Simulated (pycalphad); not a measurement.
Computed with pycalphad from the COST 507 light-alloy database (1999), at 1 atm. These are 1990s assessments: newer ones move some temperatures and phases. The system is extrapolated from its subsystems; higher-order compounds may be missing. Amounts are mole fractions of atoms.

Q: Give the equilibrium state of Mg-4.34Si-0.39Mn-0.66Al (at.%) at 650 K.

A: hcp, fraction 0.862, with <0.01 Si, <0.01 Mn, 0.29 Al at.%; MG2SI, fraction 0.130, with 33.3 Si, no Mn, no Al at.%; AL8MN5_D810, fraction 0.008, with <0.01 Si, 48.3 Mn, 51.7 Al at.%.

Q: Give the equilibrium state of Mg-4.34Si-0.39Mn-0.66Al (at.%) at 1010 K.

A: 
```
T = 1010.00 K, P = 101325 Pa, N = 1 mol of atoms
G = -50075 J/mol, H = 27672 J/mol, S = 76.98 J/(mol K)  (SER reference)
chemical potentials (J/mol): Mg -48278, Si -82407, Mn -64651, Al -86530
phase             fraction      x(Mg)      x(Si)      x(Mn)      x(Al)
LIQUID              0.9727     0.9551     0.0352     0.0029     0.0068
MG2SI               0.0256     0.6667     0.3333       none       none
MN5SI3              0.0017       none     0.3750     0.6250       none
```

Database names, with the compositions (at.%) that they take in these runs: MN5SI3: Mn 62 Si 38; MG2SI: Mg 67 Si 33; AL8MN5_D810: Al 50-58 Mn 42-50. An entry "none" or "no" means that the model of the phase leaves that element out.
